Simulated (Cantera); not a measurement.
A perfectly stirred reactor is fed with 0.231 % C₂H₆, 3.56 % O₂, 96.2 % N₂, equivalence ratio 0.23, at 1350 Torr; it is held at 1375 K, and followed from long to short residence time.

Detailed kinetics in Cantera: GRI-Mech 3.0 (53 species, 325 reactions).

Predict: x(C₂H₆) at τ = 2.20 s; x(O₂) at τ = 2.20 s; x(CO) at τ = 2.20 s; x(CO₂) at τ = 2.20 s; x(H₂) at τ = 2.20 s; x(C₂H₆) at τ = 61.0 ms; x(O₂) at τ = 61.0 ms; x(CO) at τ = 61.0 ms; x(CO₂) at τ = 61.0 ms; x(H₂) at τ = 61.0 ms.


```
Quantity                   Value
----------------------  --------
x(C₂H₆) at τ = 2.20 s    2.23e-7
x(O₂) at τ = 2.20 s       0.0275
x(CO) at τ = 2.20 s      1.84e-5
x(CO₂) at τ = 2.20 s     0.00459
x(H₂) at τ = 2.20 s      5.76e-7
x(C₂H₆) at τ = 61.0 ms   2.08e-6
x(O₂) at τ = 61.0 ms      0.0276
x(CO) at τ = 61.0 ms    0.000206
x(CO₂) at τ = 61.0 ms    0.00439
x(H₂) at τ = 61.0 ms     7.23e-6
```
